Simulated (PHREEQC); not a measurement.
Acid rinse or clean: an equilibrium model

Consider water at 94 °C with 0.017 mol HNO3, 0.17 mol ZnSO4 and 0.21 mol KCl per kg of water. It is in equilibrium with CO2 at log p = -3.5 (atm). Otherwise closed; pH follows from the charge balance.

The numbers come from PHREEQC with the ion-association model, phreeqc.dat.

Each row changes one thing in this solution. This is a speciation only: nothing precipitates in the calculation.

```csv
case,pH,ionic strength (mol/kgw),K+ (mol/kgw),Cl- (mol/kgw),HCO3- (mol/kgw),SI of Sylvite (KCl)
as made,2.79,0.499,0.178,0.147,1.30e-9,-3.20
HNO3 replaced by Sr(NO3)2 at the same molality,(withheld),0.529,0.176,0.148,1.99e-7,-3.20
diluted 100-fold with water,3.99,0.00763,0.00207,0.00204,1.52e-8,-6.65
KCl from 0.21 to 0.021 mol/kgw,(withheld),0.353,0.0176,0.0136,1.30e-9,(withheld)
ZnSO4 left out,1.88,0.227,0.210,0.210,1.50e-10,(withheld)
```

### Question
What belongs in the gaps?

### Answer

- HNO3 replaced by Sr(NO3)2 at the same molality, pH: 4.97
- KCl from 0.21 to 0.021 mol/kgw, pH: 2.80
- KCl from 0.21 to 0.021 mol/kgw, SI of Sylvite (KCl): -5.20
- ZnSO4 left out, SI of Sylvite (KCl): -2.88

Some of these states are supersaturated (in Celestite, for instance). At this temperature some constants are extrapolated from 25 °C, and those without enthalpy data are left unchanged.
